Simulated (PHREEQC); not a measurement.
Consider water at 25 °C with 1.1 mmol/kgw Na2SiO3, 1.5 mmol/kgw NaBr and 0.14 mmol/kgw NaAsO2. Closed to the air; pH follows from the charge balance.

Model: ion-association model, wateq4f.dat, run in PHREEQC.

| quantity | before | after |
|---|---|---|
| pH | 11.03 | 10.17 |
| ionic strength (mol/kgw) | 0.00385 | 0.00186 |
| H3SiO4- (mol/kgw) | 0.00103 | 7.65e-5 |
| H4SiO4 (mol/kgw) | 6.06e-5 | 3.35e-5 |
| H2SiO4-2 (mol/kgw) | 9.17e-6 | 8.83e-8 |
| SI of Quartz (SiO2) | -0.24 | -0.49 |

What was changed between the two runs?
A. Na2SiO3 from 0.0011 to 0.00011 mol/kgw
B. NaBr replaced by Na2S at the same molality
C. 0.00017 mol/kgw NaOH added
D. NaAsO2 replaced by NaNO3 at the same molality
E. diluted 2-fold with water

A, Na2SiO3 from 0.0011 to 0.00011 mol/kgw

No solid was allowed to form.
